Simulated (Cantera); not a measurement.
Charge: 1 mol CHF3, 0.047 mol CH4, equilibrated at 2002 °C and 0.000600 bar.

Equilibrium computed with Cantera from the NASA thermochemical tables; the gas is ideal and each condensed phase is pure. Candidate condensed phases: C, C6H6, C7H8, C8H18; 95 gas species. Equilibrium is a limit: real reactors are often held back by kinetics, nucleation or transport.

Base state: F 0.474, HF 0.431, CF2 0.0862, CF 0.00720, CF4 0.000664, CF3 0.000392, H 0.000120, C3 1.75e-5 (mole fractions); condensed: C(graphite).

Problem. What changes in the equilibrium state with this change: temperature from 2002 °C to 427 °C?

Solution. 
```
species             before  after
----------------  --------  -----
HF                   0.431  0.724
CF4               0.000664  0.276
F                    0.474  <1e-9
CF2                 0.0862  <1e-9
CF                 0.00720  <1e-9
CF3               0.000392  <1e-9
H                 0.000120  <1e-9
C3                 1.75e-5  <1e-9
C(graphite), mol     0.787  0.594
```
Condensed phases not in the tables: fluorocarbon polymer. Gases not in the tables: C2F6 and larger saturated fluorocarbons.

Problem. What changes in the equilibrium state with this change: temperature from 2002 °C to 2452 °C?

Solution. 
| species | before | after |
|---|---|---|
| F | 0.474 | 0.553 |
| HF | 0.431 | 0.366 |
| CF | 0.00720 | 0.0339 |
| CF2 | 0.0862 | 0.00490 |
| C3 | 1.75e-5 | 0.0204 |
| H | 0.000120 | 0.0153 |
| CF4 | 0.000664 | 1.88e-8 |
| C5 | 1.78e-8 | 0.000149 |
| C4 | 4.03e-9 | 2.91e-5 |
| C2H | 1.93e-8 | 4.39e-5 |
| C(graphite), mol | 0.787 | 0.705 |
